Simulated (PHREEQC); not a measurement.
Part of a PHREEQC output (ion-association model, phreeqc.dat) (species under 1e-09 mol/kgw left out):

```
Initial solution 1.

-----------------------------Solution composition------------------------------

	Elements           Molality       Moles

	Na                7.200e-05   7.200e-05
	S(6)              1.701e-01   1.701e-01
	Zn                1.700e-01   1.700e-01

----------------------------Description of solution----------------------------

                                       pH  =   4.848      Charge balance
                                       pe  =   4.000
    Specific Conductance (µS/cm,  25°C)  = 10108
                        Density (g/cm³)  =   1.02437
                               Volume (L)  =   1.00301
                        Activity of water  =   0.996
                 Ionic strength (mol/kgw)  =   3.307e-01
                       Mass of water (kg)  =   1.000e+00
                 Total alkalinity (eq/kg)  =  -4.200e-05
                       Temperature (°C)  =  25.00
                  Electrical balance (eq)  =   6.777e-10
 Percent error, 100*(Cat-|An|)/(Cat+|An|)  =   0.00
                               Iterations  =   7
                                  Total H  = 1.110125e+02
                                  Total O  = 5.618645e+01

----------------------------Distribution of species----------------------------

                                               Log       Log       Log    mole V
   Species          Molality    Activity  Molality  Activity     Gamma  cm³/mol

   H+              1.824e-05   1.420e-05    -4.739    -4.848    -0.109      0.00
   OH-             1.066e-09   7.099e-10    -8.972    -9.149    -0.177     -3.23
   H2O             5.551e+01   9.961e-01     1.744    -0.002     0.000     18.07
Na            7.200e-05
   Na+             6.729e-05   4.892e-05    -4.172    -4.311    -0.139     -0.78
   NaSO4-          4.706e-06   3.369e-06    -5.327    -5.473    -0.145     18.79
S(6)          1.701e-01
   ZnSO4           6.150e-02   6.636e-02    -1.211    -1.178     0.033     21.71
   SO4-2           5.683e-02   1.374e-02    -1.245    -1.862    -0.617     16.56
   Zn(SO4)2-2      2.585e-02   7.412e-03    -1.588    -2.130    -0.542     -8.63
   HSO4-           2.593e-05   1.897e-05    -4.586    -4.722    -0.136     40.76
   NaSO4-          4.706e-06   3.369e-06    -5.327    -5.473    -0.145     18.79
Zn            1.700e-01
   Zn+2            8.265e-02   2.060e-02    -1.083    -1.686    -0.603    -24.33
   ZnSO4           6.150e-02   6.636e-02    -1.211    -1.178     0.033     21.71
   Zn(SO4)2-2      2.585e-02   7.412e-03    -1.588    -2.130    -0.542     -8.63
   ZnOH+           2.165e-06   1.584e-06    -5.665    -5.800    -0.136     (0)
   Zn(OH)2         1.182e-09   1.276e-09    -8.927    -8.894     0.033     (0)

------------------------------Saturation indices-------------------------------

  Phase               SI** log IAP   log K(298 K,   1 atm)

  H2(g)           -17.74    -20.85   -3.10  H2
  H2O(g)           -1.50     -0.00    1.50  H2O
  O2(g)           -47.80    -50.69   -2.89  O2
  Zn(OH)2(e)       -3.49      8.01   11.50  Zn(OH)2

**For a gas, SI = log10(fugacity). Fugacity = pressure * phi / 1 atm.
  For ideal gases, phi = 1.
```

Question: What share of the Na does its main species hold, and what mean charge does dissolved Na carry?

Answer: Na+ holds 93 % of the Na; over all its species the charge per Na is 0.87.

No solid was allowed to form. Rows of some solids may be left out of the saturation table. The pe isn't typed and stays at its default of 4, so the indices of metals, sulfur and redox gases mean little. The printed conductance leaves out ions that have no diffusion coefficient in the database.
